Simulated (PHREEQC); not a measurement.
0.077 g of hydrous ferric oxide (600 m²/g; 0.2 weak and 0.005 strong sites per Fe, Dzombak-Morel constants, diffuse double layer) in 1 kg of water with 0.3 mol/kgw of an inert sodium salt and 2e-06 mol CaCl2 and 0.00016 mol CdCl2, at 25 °C; the pH is set by adding NaOH or the inert anion's acid. O2 is buffered at 0.21 atm. CO2 from the air is kept out. Precipitation was switched off in this run.

The series has 13 steps of pH, from 3 to 11.

The numbers come from PHREEQC with the ion-association model, wateq4f.dat.

### Question
Near which pH is half of the Cd sorbed, and on which side is more sorbed?

### Answer
Near pH 8.5, with more sorbed at higher pH.

Along this series the solution becomes supersaturated in solids that the run did not let form, among them Cd(OH)2. The oxide is taken as insoluble; below pH 4 it would dissolve.
